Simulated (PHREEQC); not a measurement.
PHREEQC input (ion-association model, wateq4f.dat):

```
SOLUTION 1
  temp 65
  units mol/kgw
  pH 7 charge
  As(5) 0.00052
  Na 1.3
  S(6) 0.048
  Zn 0.048
END
```

Output (species under 1e-08 mol/kgw left out):

```
Initial solution 1.

-----------------------------Solution composition------------------------------

	Elements           Molality       Moles

	As(5)             5.200e-04   5.200e-04
	Na                1.300e+00   1.300e+00
	S(6)              4.800e-02   4.800e-02
	Zn                4.800e-02   4.800e-02

----------------------------Description of solution----------------------------

                                       pH  =  12.720      Charge balance
                                       pe  =   4.000
                        Activity of water  =   0.958
                 Ionic strength (mol/kgw)  =   1.327e+00
                       Mass of water (kg)  =   1.000e+00
                 Total alkalinity (eq/kg)  =   1.299e+00
                       Temperature (°C)  =  65.00
                  Electrical balance (eq)  =   1.974e-14
 Percent error, 100*(Cat-|An|)/(Cat+|An|)  =   0.00
                               Iterations  =  11
                                  Total H  = 1.123109e+02
                                  Total O  = 5.699874e+01

----------------------------Distribution of species----------------------------

                                               Log       Log       Log    mole V
   Species          Molality    Activity  Molality  Activity     Gamma  cm³/mol

   OH-             1.128e+00   6.055e-01     0.052    -0.218    -0.270     (0)
   H2O             5.551e+01   9.575e-01     1.744    -0.019     0.000     18.37
As(5)         5.200e-04
   AsO4-3          5.124e-04   1.066e-04    -3.290    -3.972    -0.682     (0)
   HAsO4-2         7.639e-06   3.801e-06    -5.117    -5.420    -0.303     (0)
Na            1.300e+00
   Na+             1.275e+00   9.021e-01     0.105    -0.045    -0.150     (0)
   NaSO4-          2.505e-02   1.559e-02    -1.601    -1.807    -0.206     (0)
O(0)          4.165e-08
   O2              2.083e-08   2.827e-08    -7.681    -7.549     0.133     (0)
S(6)          4.800e-02
   NaSO4-          2.505e-02   1.559e-02    -1.601    -1.807    -0.206     (0)
   SO4-2           2.295e-02   2.757e-03    -1.639    -2.560    -0.920     (0)
Zn            4.800e-02
   Zn(OH)4-2       2.709e-02   1.348e-02    -1.567    -1.870    -0.303     (0)
   Zn(OH)3-        2.013e-02   1.691e-02    -1.696    -1.772    -0.076     (0)
   Zn(OH)2         7.830e-04   1.063e-03    -3.106    -2.974     0.133     (0)
   ZnOH+           3.180e-07   2.671e-07    -6.498    -6.573    -0.076     (0)

------------------------------Saturation indices-------------------------------

  Phase               SI** log IAP   log K(338 K,   1 atm)

  As2O5(cr)       -50.16    -42.59    7.57  As2O5
  Bianchite       -12.37    -14.15   -1.78  ZnSO4:6H2O
  Goslarite       -12.49    -14.17   -1.67  ZnSO4:7H2O
  H2(g)           -33.44    -36.74   -3.30  H2
  H2O(g)           -0.62     -0.02    0.60  H2O
  Mirabilite       -3.37     -2.84    0.53  Na2SO4:10H2O
  O2(g)            -4.47     -7.55   -3.08  O2
  Thenardite       -2.42     -2.65   -0.23  Na2SO4
  Zincite(c)        4.70     13.95    9.24  ZnO
  Zincosite       -15.38    -14.04    1.35  ZnSO4
  Zn(OH)2-a         1.48     13.93   12.45  Zn(OH)2
  Zn(OH)2-b         2.18     13.93   11.75  Zn(OH)2
  Zn(OH)2-c         1.73     13.93   12.20  Zn(OH)2
  Zn(OH)2-e         2.43     13.93   11.50  Zn(OH)2
  Zn(OH)2-g         2.22     13.93   11.71  Zn(OH)2
  Zn2(OH)2SO4      -7.61     -0.11    7.50  Zn2(OH)2SO4
  Zn3O(SO4)2      -27.77    -14.13   13.64  ZnO:2ZnSO4
  Zn4(OH)6SO4      -0.66     27.74   28.40  Zn4(OH)6SO4
  ZnMetal         -42.04    -19.48   22.57  Zn
  ZnO(a)            2.64     13.95   11.31  ZnO
  ZnSO4:H2O       -12.56    -14.06   -1.49  ZnSO4:H2O

**For a gas, SI = log10(fugacity). Fugacity = pressure * phi / 1 atm.
  For ideal gases, phi = 1.
```

No solid was allowed to form. Examples of supersaturated solids here: Zincite(c) (slow to form). Others may be too. Ionic strength above about 0.7 mol/kgw puts this run outside the model's range. Constants without temperature data keep their 25 °C values here. The database has no arsenate complexes of Zn. Rows of some solids may be left out of the saturation table. The pe isn't typed and stays at its default of 4, so the indices of metals, sulfur and redox gases mean little. Solids whose constants lack an enthalpy keep their 25 °C log K in the table.
